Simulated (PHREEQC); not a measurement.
Solution (10 °C): 0.32 mol SrCl2, 0.23 mol Na2SO4 and 0.71 mol NaCl per kg of water. Closed to the air; pH follows from the charge balance.

Model: ion-association model, wateq4f.dat, run in PHREEQC.

Precipitation was switched off in this run.

Estimate the ionic strength.

ionic strength 1.94 mol/kgw.

In which forms is Sr present?

Sr+2 78 %, SrSO4 22 % of the Sr.

The solution is supersaturated, for example in Celestite, so a real one may precipitate; this is no full list. Caution: at this ionic strength the ion-association model is outside its range; a Pitzer model would be the better tool where its parameters exist. Constants without temperature data keep their 25 °C values here.
